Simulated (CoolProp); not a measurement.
A single-stage vapour-compression cycle with the fluid: evaporating at 312.15 K (dew point), condensing at 347.15 K (bubble point), superheat 0 K, subcooling 2 K, compressor efficiency 0.6, no pressure losses. The same conditions are run with several fluids, on thermodynamics alone (safety and materials aside).

The numbers come from the reference Helmholtz-energy equation of state of each fluid (R141b: Lemmon 2006; R142b: Lemmon 2006; R1234ze(Z): Akasaka 2019; diethyl ether: Thol 2014; dimethyl carbonate: Zhou 2011; R236EA: Rui 2013) in CoolProp.

```json
[
 {"fluid": "R141b", "cooling COP": "4.78", "pressure ratio": "2.81", "discharge temperature (K)": "?", "refrigerating effect (kJ/kg)": "180", "volumetric capacity (kJ/m³)": "1090"},
 {"fluid": "R142b", "cooling COP": "4.45", "pressure ratio": "2.38", "discharge temperature (K)": "358.3", "refrigerating effect (kJ/kg)": "145", "volumetric capacity (kJ/m³)": "3270"},
 {"fluid": "R1234ze(Z)", "cooling COP": "4.56", "pressure ratio": "?", "discharge temperature (K)": "357.8", "refrigerating effect (kJ/kg)": "?", "volumetric capacity (kJ/m³)": "2080"},
 {"fluid": "diethyl ether", "cooling COP": "4.62", "pressure ratio": "2.89", "discharge temperature (K)": "350.6", "refrigerating effect (kJ/kg)": "273", "volumetric capacity (kJ/m³)": "977"},
 {"fluid": "dimethyl carbonate", "cooling COP": "4.91", "pressure ratio": "4.11", "discharge temperature (K)": "?", "refrigerating effect (kJ/kg)": "?", "volumetric capacity (kJ/m³)": "174"},
 {"fluid": "R236EA", "cooling COP": "4.30", "pressure ratio": "?", "discharge temperature (K)": "347.6", "refrigerating effect (kJ/kg)": "104", "volumetric capacity (kJ/m³)": "2220"}
]
```

**Question.** Some entries are withheld; supply them.

**Answer.** 
- R141b, discharge temperature (K): 362.3
- R1234ze(Z), pressure ratio: 2.64
- R1234ze(Z), refrigerating effect (kJ/kg): 152
- dimethyl carbonate, discharge temperature (K): 368.0
- dimethyl carbonate, refrigerating effect (kJ/kg): 348
- R236EA, pressure ratio: 2.65
